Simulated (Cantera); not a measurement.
Standard-state values (1 bar) from the NASA 1993 polynomials, evaluated with Cantera. Values are per mole of reaction as written; species without (g) are pure solids or liquids, kept so even where they would boil at 1 bar.

2 Cu + NO2(g) → Cu2O + NO(g)

```tsv
T (K)	ΔH° (kJ)	ΔS° (J/K)	ΔG° (kJ)	log10 K
1048	[?]	[?]	[?]	[?]
1098	-109.3	4.0	-113.7	5.41
1148	[?]	[?]	[?]	[?]
1198	-108.8	4.5	-114.1	4.97
1248	-108.5	4.7	-114.3	4.79
1298	-108.2	4.9	-114.6	4.61
1348	-108.0	5.1	-114.8	4.45
```

Complete the blanks.


- 1048, ΔH° (kJ): -109.5
- 1048, ΔS° (J/K): 3.8
- 1048, ΔG° (kJ): -113.5
- 1048, log10 K: 5.66
- 1148, ΔH° (kJ): -109.0
- 1148, ΔS° (J/K): 4.2
- 1148, ΔG° (kJ): -113.9
- 1148, log10 K: 5.18
